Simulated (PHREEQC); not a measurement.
PHREEQC input (ion-association model, phreeqc.dat):

```
SOLUTION 1
  temp 20
  units mol/kgw
  pH 7 charge
  F 0.28072
  N(-3) 0.02024
  Si 0.00012
  P 0.0029
END
```

Output:

```
Initial solution 1.

-----------------------------Solution composition------------------------------

	Elements           Molality       Moles

	F                 2.807e-01   2.807e-01
	N(-3)             2.024e-02   2.024e-02
	P                 2.900e-03   2.900e-03
	Si                1.200e-04   1.200e-04

----------------------------Description of solution----------------------------

                                       pH  =   1.930      Charge balance
                                       pe  =   4.000
    Specific Conductance (µS/cm,  20°C)  = 5699
                        Density (g/cm³)  =   1.00080
                               Volume (L)  =   1.00545
                        Activity of water  =   0.995
                 Ionic strength (mol/kgw)  =   3.385e-02
                       Mass of water (kg)  =   1.000e+00
                 Total alkalinity (eq/kg)  =  -2.634e-01
                       Temperature (°C)  =  20.00
                  Electrical balance (eq)  =  -1.926e-13
 Percent error, 100*(Cat-|An|)/(Cat+|An|)  =  -0.00
                               Iterations  =  18
                                  Total H  = 1.113621e+02
                                  Total O  = 5.551782e+01

----------------------------Distribution of species----------------------------

                                               Log       Log       Log    mole V
   Species          Molality    Activity  Molality  Activity     Gamma  cm³/mol

   H+              1.349e-02   1.174e-02    -1.870    -1.930    -0.060      0.00
   OH-             6.921e-13   5.799e-13   -12.160   -12.237    -0.077     -4.16
   H2O             5.551e+01   9.949e-01     1.744    -0.002     0.000     18.05
F             2.807e-01
   HF              2.328e-01   2.347e-01    -0.633    -0.630     0.003     12.26
   F-              1.738e-02   1.456e-02    -1.760    -1.837    -0.077     -1.25
   HF2-            1.489e-02   1.257e-02    -1.827    -1.901    -0.073     21.95
   SiF6-2          1.200e-04   6.211e-05    -3.921    -4.207    -0.286     42.78
H(0)          2.039e-15
   H2              1.019e-15   1.027e-15   -14.992   -14.988     0.003     28.61
N(-3)         2.024e-02
   NH4+            2.024e-02   1.680e-02    -1.694    -1.775    -0.081     17.91
   NH3             5.647e-10   5.691e-10    -9.248    -9.245     0.003     24.19
O(0)          0.000e+00
   O2              0.000e+00   0.000e+00   -64.052   -64.049     0.003     29.98
P             2.900e-03
   H3PO4           1.678e-03   1.691e-03    -2.775    -2.772     0.003     47.12
   H2PO4-          1.222e-03   1.039e-03    -2.913    -2.983    -0.070     33.49
   HPO4-2          1.032e-08   5.340e-09    -7.986    -8.272    -0.286      7.40
   PO4-3           8.756e-19   1.852e-19   -18.058   -18.732    -0.675    -21.60
Si            1.200e-04
   SiF6-2          1.200e-04   6.211e-05    -3.921    -4.207    -0.286     42.78
   H4SiO4          1.376e-16   1.387e-16   -15.861   -15.858     0.003     52.53
   H3SiO4-         1.729e-24   1.455e-24   -23.762   -23.837    -0.075     27.97
   H2SiO4-2        1.150e-35   6.024e-36   -34.939   -35.220    -0.281     (0)

------------------------------Saturation indices-------------------------------

  Phase               SI** log IAP   log K(293 K,   1 atm)

  Chalcedony      -12.24    -15.85   -3.61  SiO2
  H2(g)           -11.90    -14.99   -3.09  H2
  H2O(g)           -1.64     -0.00    1.63  H2O
  NH3(g)          -11.15     -9.24    1.90  NH3
  O2(g)           -61.19    -64.05   -2.85  O2
  Quartz          -11.80    -15.85   -4.06  SiO2
  SiO2(a)         -13.10    -15.85   -2.75  SiO2

**For a gas, SI = log10(fugacity). Fugacity = pressure * phi / 1 atm.
  For ideal gases, phi = 1.
```

Precipitation was switched off in this run. SiF6-2 is the database's only silicon fluoride. Rows of some solids may be left out of the saturation table. The pe isn't typed and stays at its default of 4, so the indices of metals, sulfur and redox gases mean little. The printed conductance leaves out ions that have no diffusion coefficient in the database.
